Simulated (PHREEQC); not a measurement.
Part of a PHREEQC output (ion-association model, wateq4f.dat) (species under 1e-09 mol/kgw left out):

```
Initial solution 1.

-----------------------------Solution composition------------------------------

	Elements           Molality       Moles

	C(4)              2.365e-04   2.365e-04  Equilibrium with CO2(g)
	Cs                1.500e-02   1.500e-02
	F                 3.146e-02   3.146e-02
	N(-3)             8.200e-04   8.200e-04
	Si                4.100e-04   4.100e-04

----------------------------Description of solution----------------------------

                                       pH  =   3.318      Charge balance
                                       pe  =   4.000
                        Activity of water  =   0.999
                 Ionic strength (mol/kgw)  =   1.677e-02
                       Mass of water (kg)  =   1.000e+00
                 Total alkalinity (eq/kg)  =  -1.564e-02
                       Total CO2 (mol/kg)  =   2.365e-04
                       Temperature (°C)  =  40.00
                  Electrical balance (eq)  =  -3.560e-12
 Percent error, 100*(Cat-|An|)/(Cat+|An|)  =  -0.00
                               Iterations  =  13
                                  Total H  = 1.110297e+02
                                  Total O  = 5.550669e+01

----------------------------Distribution of species----------------------------

                                               Log       Log       Log    mole V
   Species          Molality    Activity  Molality  Activity     Gamma  cm³/mol

   H+              5.388e-04   4.814e-04    -3.269    -3.318    -0.049      0.00
   H2O             5.551e+01   9.992e-01     1.744    -0.000     0.000     18.16
C(4)          2.365e-04
   CO2             2.363e-04   2.372e-04    -3.627    -3.625     0.002     (0)
   HCO3-           2.818e-07   2.482e-07    -6.550    -6.605    -0.055     (0)
Cs            1.500e-02
   Cs+             1.500e-02   1.314e-02    -1.824    -1.881    -0.057     (0)
F             3.146e-02
   F-              1.478e-02   1.290e-02    -1.830    -1.889    -0.059     (0)
   HF              1.225e-02   1.230e-02    -1.912    -1.910     0.002     (0)
   HF2-            7.626e-04   6.657e-04    -3.118    -3.177    -0.059     (0)
   SiF6-2          4.100e-04   2.450e-04    -3.387    -3.611    -0.224     (0)
   H2F2            2.251e-04   2.259e-04    -3.648    -3.646     0.002     (0)
N(-3)         8.200e-04
   NH4+            8.200e-04   7.184e-04    -3.086    -3.144    -0.057     (0)
   NH3             2.327e-09   2.327e-09    -8.633    -8.633     0.000     (0)
Si            4.100e-04
   SiF6-2          4.100e-04   2.450e-04    -3.387    -3.611    -0.224     (0)
   H4SiO4          2.421e-09   2.430e-09    -8.616    -8.614     0.002     (0)

------------------------------Saturation indices-------------------------------

  Phase               SI** log IAP   log K(313 K,   1 atm)

  Chalcedony       -5.23     -8.61   -3.39  SiO2
  CO2(g)           -2.00     -3.62   -1.62  CO2
  Cristobalite     -5.22     -8.61   -3.39  SiO2
  H2(g)           -14.64    -17.85   -3.21  H2
  H2O(g)           -1.14     -0.00    1.14  H2O
  NH3(g)          -10.12     -8.63    1.48  NH3
  O2(g)           -49.09    -52.08   -2.98  O2
  Quartz           -4.84     -8.61   -3.77  SiO2
  Silicagel        -5.75     -8.61   -2.86  SiO2
  SiO2(a)          -6.02     -8.61   -2.59  SiO2

**For a gas, SI = log10(fugacity). Fugacity = pressure * phi / 1 atm.
  For ideal gases, phi = 1.
```

### Question
What share of the F does its main species hold, and what mean charge does dissolved F carry?

### Answer
F- holds 47 % of the F; over all its species the charge per F is -0.52.

No solid was allowed to form. Away from 25 °C the constants follow the database's enthalpies or fits; those with neither stay at their 25 °C values. SiF6-2 is the database's only silicon fluoride. Rows of some solids may be left out of the saturation table. The pe isn't typed and stays at its default of 4, so the indices of metals, sulfur and redox gases mean little. Solids whose constants lack an enthalpy keep their 25 °C log K in the table.
